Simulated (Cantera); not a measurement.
**Equilibrium for thermal oxidation and active oxidation of silicon: Si + CO2 + N2**

Input: 1 mol Si, a varied amount of CO2, 1.7 mol N2, equilibrated at 0.0100 bar.

These are equilibrium values from Cantera (NASA tables, ideal gas, pure condensed phases), not measurements of a reactor. Candidate condensed phases: C, Si, SiC, SiO2, Si2N2O, Si3N4; 34 gas species. N2 is the only nitrogen source here; it is nearly inert below about 1500 K, so the nitride shown seldom forms there in practice. Mutual solubility and eutectic melting of coexisting phases are not modelled. The tables hold silica as quartz up to 1696 K and as liquid above; real silica turns to tridymite and cristobalite and melts near 1996 K. Equilibrium is a limit: real reactors are often held back by kinetics, nucleation or transport.

Stable condensed phases:

```
T in °C \ n(CO2) in mol
         0.012 0.022 0.039  0.07  0.13  0.23  0.41  0.75   1.3
   1850      A     A     A     A     A     A     A     B     C
   1750      A     A     A     A     A     A     A     B     C
   1650      A     A     A     A     A     A     A     B     C
   1550      A     A     A     D     D     E     E     B     C
   1450      F     F     F     F     F     E     E     G     C
   1350      F     F     F     F     F     E     E     H     H
   1250      F     F     F     F     F     E     I     H     H
   1150      F     F     F     F     F     J     I     H     H
   1050      K     K     K     K     K     K     I     H     H
    950      K     K     K     K     K     K     I     L     L
```

A: Si + SiC; B: SiC; C: SiO2; D: Si + SiC + Si2N2O; E: SiC + Si2N2O; F: SiC + Si2N2O + Si3N4; G: Si2N2O; H: SiO2 + Si2N2O; I: C + Si2N2O; J: C + SiC + Si2N2O; K: C + Si2N2O + Si3N4; L: C + SiO2 + Si2N2O.
